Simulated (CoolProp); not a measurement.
Vapour-liquid equilibrium of R134a (1) + CF3OCH3 (HFE-143m) (2) at 1.88 MPa; x and y are mole fractions of (1).

The numbers come from the multi-fluid Helmholtz-energy mixture model, Tillner-Roth 1994 and Akasaka 2012; pair parameters Bell 2016 in CoolProp.

| x | bubble temperature, mixture model (K) | bubble temperature, Raoult's law (K) | y, mixture model | y, Raoult's law |
|---|---|---|---|---|
| 0.05 | 344.9 | 345.0 | 0.056 | 0.059 |
| 0.2 | 343.4 | 343.7 | 0.219 | 0.228 |
| 0.35 | 342.1 | 342.6 | 0.375 | 0.389 |
| 0.5 | 340.9 | 341.4 | 0.525 | 0.542 |
| 0.65 | 339.9 | 340.3 | 0.670 | 0.687 |
| 0.8 | 339.0 | 339.3 | 0.813 | 0.825 |
| 0.95 | 338.2 | 338.3 | 0.953 | 0.957 |

The largest gap from Raoult's law is -0.5 K in bubble temperature, at x = 0.5. No azeotrope shows between x = 0.05 and 0.95.

The pair parameters rest on a limited set of measurements; away from them the model extrapolates.
